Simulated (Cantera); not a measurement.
Charge: 1 mol CHF3, 0.76 mol F2, equilibrated at 1950 K and 210 Torr.

These are equilibrium values from Cantera (NASA tables, ideal gas, pure condensed phases), not measurements of a reactor. Candidate condensed phases: C, C6H6, C7H8, C8H18; 95 gas species. Gases not in the tables: C2F6 and larger saturated fluorocarbons. Equilibrium is a limit: real reactors are often held back by kinetics, nucleation or transport.

Base state: HF 0.529, CF4 0.459, CF2 0.00933, CF3 0.00157, F 0.00148, CHF3 1.88e-5 (mole fractions); condensed: C(graphite).

Q: What changes in the equilibrium state with this change: temperature from 1950 K to 1875 K?

A: 
```csv
species,before,after
HF,0.529,0.530
CF4,0.459,0.463
CF2,0.00933,0.00475
F,0.00148,0.000679
CF3,0.00157,0.000909
CHF3,1.88e-5,1.70e-5
"C(graphite), mol",0.111,0.115
```
